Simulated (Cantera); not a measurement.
Cantera run, input and output.

```python
import numpy as np
import cantera as ct

gas = ct.Solution("gri30.yaml")
gas.TPX = 1548, 500000, {'C2H4': 1, 'O2': 3.66, 'N2': 13.8}
reactor = ct.IdealGasConstPressureReactor(gas, energy="on", clone=False)
net = ct.ReactorNet([reactor])
net.rtol, net.atol = 1e-08, 1e-16
show = ['C2H4', 'O2', 'CH3', 'NO2', 'C2H']
times = np.geomspace(9e-06, 6, 14)

steps = ct.SolutionArray(gas, extra=["t"])
rows = []
print(f"{'t/s':>10s}{'T/K':>9s}{'P/Pa':>11s}" + "".join(f"{s:>11s}" for s in show))
for t in times:
    while net.time < t:
        t_next = net.step()
        steps.append(gas.state, t=t_next)
    rows.append([np.interp(t, steps.t, y) for y in (steps.T, steps.P, *steps(*show).X.T)])
    print(f"{t:10.3e}{rows[-1][0]:9.1f}{rows[-1][1]:11.4g}" + "".join(f"{x:11.3e}" for x in rows[-1][2:]))
rate = np.gradient(steps.T, steps.t)
print("integrator steps:", len(steps.t))
if steps.T.max() > steps.T[0] + 200:
    print(f"time of steepest temperature rise: {steps.t[rate.argmax()]:.4e} s")
gas.TPX = 1548, 500000, {'C2H4': 1, 'O2': 3.66, 'N2': 13.8}
gas.equilibrate("HP")
print(f"equilibrium (HP): T = {gas.T:.1f} K  " + "  ".join(f"{s} {gas[s].X[0]:.3e}" for s in show))
```

Result:

```
       t/s      T/K       P/Pa       C2H4         O2        CH3        NO2        C2H
 9.000e-06   2433.7      5e+05  6.421e-14  6.243e-02  4.652e-09  2.658e-08  7.925e-12
 2.525e-05   2802.5      5e+05  2.178e-23  4.866e-02  1.234e-14  4.873e-07  2.549e-19
 7.083e-05   2886.7      5e+05  1.785e-23  4.541e-02  1.252e-14  1.956e-06  2.948e-19
 1.987e-04   2881.2      5e+05  1.824e-23  4.313e-02  1.259e-14  5.161e-06  2.848e-19
 5.575e-04   2872.8      5e+05  1.881e-23  4.028e-02  1.268e-14  9.031e-06  2.714e-19
 1.564e-03   2869.9      5e+05  1.902e-23  3.932e-02  1.271e-14  1.028e-05  2.669e-19
 4.387e-03   2869.8      5e+05  1.902e-23  3.930e-02  1.271e-14  1.031e-05  2.668e-19
 1.231e-02   2869.8      5e+05  1.902e-23  3.930e-02  1.271e-14  1.031e-05  2.668e-19
 3.453e-02   2869.8      5e+05  1.902e-23  3.930e-02  1.271e-14  1.031e-05  2.668e-19
 9.687e-02   2869.8      5e+05  1.902e-23  3.930e-02  1.271e-14  1.031e-05  2.668e-19
 2.718e-01   2869.8      5e+05  1.902e-23  3.930e-02  1.271e-14  1.031e-05  2.668e-19
 7.624e-01   2869.8      5e+05  1.902e-23  3.930e-02  1.271e-14  1.031e-05  2.668e-19
 2.139e+00   2869.8      5e+05  1.902e-23  3.930e-02  1.271e-14  1.031e-05  2.668e-19
 6.000e+00   2869.8      5e+05  1.902e-23  3.930e-02  1.271e-14  1.031e-05  2.668e-19
integrator steps: 1647
time of steepest temperature rise: 7.5634e-06 s
equilibrium (HP): T = 2869.8 K  C2H4 2.161e-23  O2 3.930e-02  CH3 1.735e-14  NO2 1.031e-05  C2H 2.823e-19
```

Detailed kinetics in Cantera: GRI-Mech 3.0 (53 species, 325 reactions). GRI-Mech 3.0 was tuned for natural gas; its chemistry of ethylene as a main component is partial and can be far from experiment.
